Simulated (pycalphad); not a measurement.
Source of the numbers: pycalphad with the COST 507 light-alloy database (1999); pressure 1 atm. The data set is of 1999 and partly superseded. Phase fractions are per mole of atoms.

### Question
Give the equilibrium state of Si-40.5Mn (at.%) at 652 °C.

### Answer
```
T = 925.00 K, P = 101325 Pa, N = 1 mol of atoms
G = -58525 J/mol, H = -7394 J/mol, S = 55.28 J/(mol K)  (SER reference)
chemical potentials (J/mol): Si -32759, Mn -96379
phase             fraction      x(Si)      x(Mn)
MN11SI19            0.7125     0.6333     0.3667
MNSI                0.2875     0.5000     0.5000
```

### Question
Give the equilibrium state of Si-40.5Mn (at.%) at 1177 °C.

### Answer
```
T = 1450.00 K, P = 101325 Pa, N = 1 mol of atoms
G = -91516 J/mol, H = 34346 J/mol, S = 86.80 J/(mol K)  (SER reference)
chemical potentials (J/mol): Si -58777, Mn -139614
phase             fraction      x(Si)      x(Mn)
LIQUID              0.7873     0.6207     0.3793
MNSI                0.2127     0.5000     0.5000
```

Database names, with the compositions (at.%) that they take in these runs: MNSI: Si 50 Mn 50; MN11SI19: Si 63 Mn 37.
